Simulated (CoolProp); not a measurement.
The fluid at 266.42 K and 0.0429 MPa is throttled through a valve to 0.00643 MPa with no heat exchange. The same conditions are run with several fluids, on thermodynamics alone (safety and materials aside).

Model: reference Helmholtz-energy equation of state of each fluid (R1234ze(E): Thol 2016; sulfur dioxide: Gao 2016; ethylene: Smukala 2000; R124: de Vries 1995; fluoroethane (R161): Wu 2012), in CoolProp.

| fluid | temperature change (K) | final density (kg/m³) |
|---|---|---|
| R1234ze(E) | -1.0 | 0.333 |
| sulfur dioxide | ___ | 0.188 |
| ethylene | -0.5 | ___ |
| R124 | -1.2 | 0.399 |
| fluoroethane (R161) | ___ | ___ |

Task: Some entries are withheld; supply them.

Result: 
- sulfur dioxide, temperature change (K): -2.1
- ethylene, final density (kg/m³): 0.0816
- fluoroethane (R161), temperature change (K): -1.1
- fluoroethane (R161), final density (kg/m³): 0.140
